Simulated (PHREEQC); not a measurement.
PHREEQC input (ion-association model, wateq4f.dat):

```
SOLUTION_SPECIES
  PO4-3 + 3H+ = H3PO4  # constants of phreeqc.dat
    -log_k 21.721
    -delta_h -10.1 kJ
SOLUTION 1
  temp 25
  units mol/kgw
  pH 7 charge
  F 0.0406
  N(-3) 0.0172
  Si 0.0031
  P 0.053
END
```

Output (species under 1e-12 mol/kgw left out):

```
Initial solution 1.

-----------------------------Solution composition------------------------------

	Elements           Molality       Moles

	F                 4.060e-02   4.060e-02
	N(-3)             1.720e-02   1.720e-02
	P                 5.300e-02   5.300e-02
	Si                3.100e-03   3.100e-03

----------------------------Description of solution----------------------------

                                       pH  =   1.955      Charge balance
                                       pe  =   4.000
                        Activity of water  =   0.998
                 Ionic strength (mol/kgw)  =   3.303e-02
                       Mass of water (kg)  =   1.000e+00
                 Total alkalinity (eq/kg)  =  -7.640e-02
                       Temperature (°C)  =  25.00
                  Electrical balance (eq)  =  -1.993e-15
 Percent error, 100*(Cat-|An|)/(Cat+|An|)  =  -0.00
                               Iterations  =  10
                                  Total H  = 1.112512e+02
                                  Total O  = 5.571822e+01

----------------------------Distribution of species----------------------------

                                               Log       Log       Log    mole V
   Species          Molality    Activity  Molality  Activity     Gamma  cm³/mol

   H+              1.273e-02   1.108e-02    -1.895    -1.955    -0.060      0.00
   OH-             1.076e-12   9.017e-13   -11.968   -12.045    -0.077     (0)
   H2O             5.551e+01   9.982e-01     1.744    -0.001     0.000     18.07
F             4.060e-02
   HF              1.863e-02   1.878e-02    -1.730    -1.726     0.003     (0)
   SiF6-2          3.100e-03   1.606e-03    -2.509    -2.794    -0.286     (0)
   F-              1.348e-03   1.130e-03    -2.870    -2.947    -0.077     (0)
   H2F2            9.118e-04   9.188e-04    -3.040    -3.037     0.003     (0)
   HF2-            9.711e-05   8.139e-05    -4.013    -4.089    -0.077     (0)
N(-3)         1.720e-02
   NH4+            1.720e-02   1.453e-02    -1.764    -1.838    -0.073     (0)
   NH3             7.469e-10   7.469e-10    -9.127    -9.127     0.000     (0)
P             5.300e-02
   H3PO4           3.071e-02   3.095e-02    -1.513    -1.509     0.003     (0)
   H2PO4-          2.229e-02   1.897e-02    -1.652    -1.722    -0.070     (0)
   HPO4-2          2.051e-07   1.063e-07    -6.688    -6.974    -0.286     (0)
Si            3.100e-03
   SiF6-2          3.100e-03   1.606e-03    -2.509    -2.794    -0.286     (0)
   H4SiO4          3.334e-08   3.360e-08    -7.477    -7.474     0.003     (0)

------------------------------Saturation indices-------------------------------

  Phase               SI** log IAP   log K(298 K,   1 atm)

  Chalcedony       -3.92     -7.47   -3.55  SiO2
  Cristobalite     -3.89     -7.47   -3.59  SiO2
  H2(g)           -11.91    -15.06   -3.15  H2
  H2O(g)           -1.51     -0.00    1.51  H2O
  NH3(g)          -10.90     -9.13    1.77  NH3
  O2(g)           -59.37    -62.26   -2.89  O2
  Quartz           -3.49     -7.47   -3.98  SiO2
  Silicagel        -4.45     -7.47   -3.02  SiO2
  SiO2(a)          -4.76     -7.47   -2.71  SiO2

**For a gas, SI = log10(fugacity). Fugacity = pressure * phi / 1 atm.
  For ideal gases, phi = 1.
```

No solid was allowed to form. Species that the database lacks are ignored. H3PO4, which wateq4f.dat lacks, is added to it with the constant of phreeqc.dat. SiF6-2 is the database's only silicon fluoride. Rows of some solids may be left out of the saturation table. The pe isn't typed and stays at its default of 4, so the indices of metals, sulfur and redox gases mean little.
